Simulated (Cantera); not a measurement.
Source: NASA polynomial tables (part measured, part estimated), evaluated in Cantera. Values are per mole of reaction as written; species without (g) are pure solids or liquids, kept so even where they would boil at 1 bar. VO: taken at fixed stoichiometry.

Between 300 and 1398 K, where is each reaction favourable under standard conditions?
- 3 OH(g) + 2 VO ⇌ 3 H(g) + V₂O₅


- 3 OH(g) + 2 VO ⇌ 3 H(g) + V₂O₅: ΔG° is -105 kJ at 300 K and 3 kJ at 1398 K; it changes sign between 1298 and 1398 K. ΔH° is -52 kJ and ΔS° -39 J/K at 1398 K.
